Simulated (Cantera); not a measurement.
Feed: 1 mol C2H6, 71 mol H2, 0.59 mol O2, held at 1523 K and 13300 Pa.

Equilibrium computed with Cantera from the NASA thermochemical tables; the gas is ideal and each condensed phase is pure. Candidate condensed phases: C, C6H6, C7H8, C8H18, H2O; 110 gas species. Kinetics and transport are ignored.

Base state: H2 0.984, CO 0.0157, CH4 0.000297, H 6.28e-5, C2H2 (acetylene) 1.16e-5 (mole fractions); condensed: C(graphite).

What changes in the equilibrium state with this change: temperature from 1523 K to 2348 K?


```tsv
species	before	after
H2	0.984	0.946
H	6.28e-5	0.0329
CO	0.0157	0.0154
C2H2 (acetylene)	1.16e-5	0.00517
C4H2	<1e-9	1.16e-5
CH3	3.85e-7	1.51e-5
CH4	0.000297	2.33e-5
C(graphite), mol	0.796	0.0207
```

What changes in the equilibrium state with this change: C2H6 replaced by acetone?


```json
[
 {"species": "H2", "before": "0.984", "after": "0.971"},
 {"species": "CO", "before": "0.0157", "after": "0.0286"},
 {"species": "CH4", "before": "0.000297", "after": "0.000289"},
 {"species": "C2H2 (acetylene)", "before": "1.16e-5", "after": "1.15e-5"},
 {"species": "H", "before": "6.28e-5", "after": "6.24e-5"},
 {"species": "C(graphite), mol", "before": "0.796", "after": "0.797"}
]
```
The feed counts by its element totals alone.

What changes in the equilibrium state with this change: temperature from 1523 K to 2298 K?


```csv
species,before,after
H2,0.984,0.955
H,6.28e-5,0.0256
CO,0.0157,0.0155
C2H2 (acetylene),1.16e-5,0.00408
CH3,3.85e-7,1.32e-5
CH4,0.000297,2.61e-5
"C(graphite), mol",0.796,0.191
```
